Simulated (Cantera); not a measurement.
Predominance diagram of Li at 1302 °C against the partial pressures of N₂ and Cl₂ (log10, bar). Standard-state values (1 bar) from the NASA 1993 polynomials, evaluated with Cantera. Candidates: Li(l), LiCl(l). Only these pure phases compete in this equilibrium. 

Problem. Which phase is stable at these pairs, and which metal-bearing vapour leads over it? (-1.9, -8.6); (-7, -22.3); (0.4, -17.1); (-1.9, -17.1); (-7.6, -12); (1, -3.4); (-3, -3.4)

Solution. 
```csv
log p(N₂),log p(Cl₂),phase,chief vapour,log p (bar)
-1.9,-8.6,LiCl(l),LiCl,-0.4
-7,-22.3,Li(l),Li,-0.1
0.4,-17.1,LiCl(l),LiCl,-0.4
-1.9,-17.1,LiCl(l),LiCl,-0.4
-7.6,-12,LiCl(l),LiCl,-0.4
1,-3.4,LiCl(l),LiCl,-0.4
-3,-3.4,LiCl(l),LiCl,-0.4
```
